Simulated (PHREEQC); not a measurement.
## Buffer with polishing slurry liquid

Solution A (0.14 mol KH2PO4, 9.2e-05 mol KOH and 0.1 mol KCl per kg of water) is mixed with solution B (0.011 mol TMAH and 0.016 mol H3BO3 per kg of water) at 25 °C; shares are by mass of water, 1 kg in all. Oxygen is held at 0.21 atm. CO2 from the air is kept out. Only these solids could form: Sylvite.

The series has 11 steps of share of solution B, from 0 to 1.

The numbers come from PHREEQC with the ion-association model, phreeqc.dat.

**Question.** Between which two steps does the pH jump most, and from what to what?

**Answer.** Between share of solution B = 0.9 and 1: from 7.31 to 9.53.

(CH3)4N+ isn't in the database: it is added as a free cation with an ion size of 4 Å.
